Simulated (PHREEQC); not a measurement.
## Arsenic or selenium liquor

Make-up at 65 °C: 7.8 mmol/kgw H3AsO3 and 120 mmol/kgw H3PO4. Closed to the air; pH follows from the charge balance.

Equilibrium calculation in PHREEQC: ion-association model, wateq4f.dat.

No solid was allowed to form.

Task: What pH does the model give?

Result: pH 1.68.

Task: In which forms is As present?

Result: H3AsO3 99 %, H4AsO3+ 1.2 % of the As.

H3PO4, which wateq4f.dat lacks, is added to it with the constant of phreeqc.dat. At this temperature some constants are extrapolated from 25 °C, and those without enthalpy data are left unchanged.
